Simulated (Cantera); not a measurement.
Mixture: C2H4 : O2 : N2 = 1 : 3 : 10.2 (molar parts), equivalence ratio 1.0, at 2.50 bar, adiabatic and at constant pressure. Ignition delay is the time to a rise of 400 K.

Cantera simulation using GRI-Mech 3.0 (53 species, 325 reactions); the numbers are that mechanism's predictions, not measurements. GRI-Mech 3.0 was tuned for natural gas; its chemistry of ethylene as a main component is partial and can be far from experiment.

Problem. At T0 = 1625 K, what is the delay, and which 6 reactions control it most (d ln τ / d ln k, from doubling and halving each rate constant)?

Solution. The delay is 8.16 µs.
```tsv
reaction	d ln τ / d ln k	faster rate
C2H3 + O2 <=> CH2CHO + O	-0.50	shortens it
C2H4 + O <=> CH2CHO + H	-0.40	shortens it
H + O2 <=> O + OH	-0.36	shortens it
C2H4 + O <=> CH3 + HCO	0.31	lengthens it
C2H3 + O2 <=> CH2O + HCO	0.27	lengthens it
C2H4 + OH <=> C2H3 + H2O	-0.17	shortens it
```
